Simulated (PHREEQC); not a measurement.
# City or well water

Synthetic water in mg/L, 25 °C, pH 7.51, pe -1.1:

```
constituent          mg/L
------------------  -----
Na                   26.6
K                    52.2
Ca                   55.5
Mg                   39.3
Cl                   13.6
S(6) as SO4           134
Alkalinity as HCO3    327
Br                   7.35
Si as SiO2           7.02
B                   0.348
Mn(2)                13.1
Li                  0.267
```

Valence states are taken as typed.

Equilibrium calculation in PHREEQC: ion-association model, wateq4f.dat.

Problem. Give the saturation index SI = log(IAP/K) of Nahcolite (NaHCO3), Quartz (SiO2), before anything precipitates. Which could form?

Solution. Nahcolite -4.78; Quartz +0.05. Supersaturated: Quartz. (pH 7.51.)
